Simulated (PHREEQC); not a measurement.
PHREEQC input (ion-association model, phreeqc.dat):

```
SOLUTION 1
  temp 25
  units mmol/kgw
  pH 7 charge
  S(6) 29.83
  Na 1.66
END
USE solution 1
INCREMENTAL_REACTIONS true
KINETICS 1
  Pyrite
    -m0 0.22
    -parms -0.2 0.67 0.5 -0.11
  -steps 562500 562500 563000 562000 562000 563000 563000 562000 562000 563000 563000 562000 562000 563000 563000 562000
  -cvode true
EQUILIBRIUM_PHASES 1
  O2(g) -0.68 10
SELECTED_OUTPUT 1
  -reset false
  -pH true
  -pe true
  -ionic_strength true
  -water true
  -kinetic_reactants Pyrite
  -totals Fe Na S Fe(2) Fe(3) S(-2) S(6)
  -molalities H+ Na+ Fe+2 SO4-2 OH- O2 HSO4- S-2 HS- H2S
    NaOH NaSO4- FeOH+ Fe(OH)3- FeSO4 FeHSO4+ Fe(HS)2 Fe(HS)3- Fe+3 FeOH+2
    Fe(OH)2+ Fe(OH)3 Fe(OH)4- Fe(OH)2 Fe2(OH)2+4 Fe3(OH)4+5 FeSO4+ FeHSO4+2 Fe(SO4)2-
  -saturation_indices Pyrite Fe(OH)3(a)
PRINT
  -reset false
END
```

Selected output (columns that matter, 15 of 16 rows; time (s) added in front):

```
time (s)	pH	mu	Fe	S	m_H+	m_Na+	m_SO4-2	m_HSO4-	m_Fe+3	m_FeSO4+	si_Pyrite	si_Fe(OH)3(a)	k_Pyrite	dk_Pyrite
562500	1.4798	0.051116	1.172e-05	0.029853	0.038843	0.0016206	0.010635	0.019167	5.6416e-07	8.7461e-06	-223.58	-7.3238	0.21999	-1.172e-05
1.125e+06	1.4798	0.05114	2.344e-05	0.029877	0.038847	0.0016205	0.010639	0.019174	1.1281e-06	1.7491e-05	-223.28	-7.023	0.21998	-1.172e-05
1.688e+06	1.4797	0.051164	3.5169e-05	0.0299	0.03885	0.0016205	0.010644	0.019181	1.6924e-06	2.6243e-05	-223.1	-6.847	0.21996	-1.173e-05
2.25e+06	1.4797	0.051188	4.6878e-05	0.029924	0.038853	0.0016205	0.010648	0.019188	2.2556e-06	3.4978e-05	-222.98	-6.7225	0.21995	-1.1708e-05
2.812e+06	1.4797	0.051212	5.8585e-05	0.029947	0.038857	0.0016205	0.010652	0.019195	2.8185e-06	4.3712e-05	-222.88	-6.6259	0.21994	-1.1708e-05
3.375e+06	1.4797	0.051236	7.0313e-05	0.029971	0.03886	0.0016205	0.010657	0.019202	3.3823e-06	5.2461e-05	-222.8	-6.5468	0.21993	-1.1728e-05
3.938e+06	1.4796	0.051261	8.204e-05	0.029994	0.038863	0.0016205	0.010661	0.019209	3.9458e-06	6.1209e-05	-222.73	-6.4801	0.21992	-1.1727e-05
5.062e+06	1.4796	0.051309	0.00010545	0.030041	0.03887	0.0016205	0.01067	0.019223	5.0704e-06	7.867e-05	-222.62	-6.3715	0.21989	-1.1705e-05
5.625e+06	1.4795	0.051333	0.00011718	0.030064	0.038873	0.0016205	0.010674	0.01923	5.6335e-06	8.7415e-05	-222.58	-6.326	0.21988	-1.1726e-05
6.188e+06	1.4795	0.051357	0.0001289	0.030088	0.038877	0.0016205	0.010678	0.019238	6.1963e-06	9.6158e-05	-222.54	-6.2848	0.21987	-1.1725e-05
6.75e+06	1.4795	0.051381	0.00014061	0.030111	0.03888	0.0016204	0.010683	0.019245	6.758e-06	0.00010489	-222.5	-6.2473	0.21986	-1.1704e-05
7.312e+06	1.4795	0.051405	0.00015231	0.030135	0.038883	0.0016204	0.010687	0.019252	7.3195e-06	0.00011361	-222.46	-6.2128	0.21985	-1.1703e-05
7.875e+06	1.4794	0.05143	0.00016403	0.030158	0.038886	0.0016204	0.010691	0.019259	7.8818e-06	0.00012235	-222.43	-6.1808	0.21984	-1.1723e-05
8.438e+06	1.4794	0.051454	0.00017576	0.030182	0.03889	0.0016204	0.010696	0.019266	8.4439e-06	0.00013109	-222.4	-6.151	0.21982	-1.1723e-05
9e+06	1.4794	0.051478	0.00018746	0.030205	0.038893	0.0016204	0.0107	0.019273	9.0048e-06	0.00013981	-222.37	-6.1233	0.21981	-1.1701e-05
```

Species that the database lacks are ignored.
